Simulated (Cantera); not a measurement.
Input: 1 mol (CH3)2SiCl2, 0.46 mol CH4, 670 mol H2.

Equilibrium computed with Cantera from the NASA thermochemical tables; the gas is ideal and each condensed phase is pure. Candidate condensed phases: C, C6H6, C7H8, C8H18, Si, SiC; 109 gas species. The feed counts by its element totals alone. The tables' values for SiCl3 are old estimates. Kinetics and transport are ignored.

Task: What condenses at these points (T in °C, P in Pa): (1450, 46000); (1000, 100000); (1350, 100); (1550, 100000); (1400, 220)?

Result: 
```csv
T (°C),P in Pa,condensed phases,Si condensed (%)
1450,46000,C + SiC,99.9
1000,100000,SiC,100.0
1350,100,C + SiC,99.8
1550,100000,C + SiC,99.9
1400,220,C + SiC,99.8
```
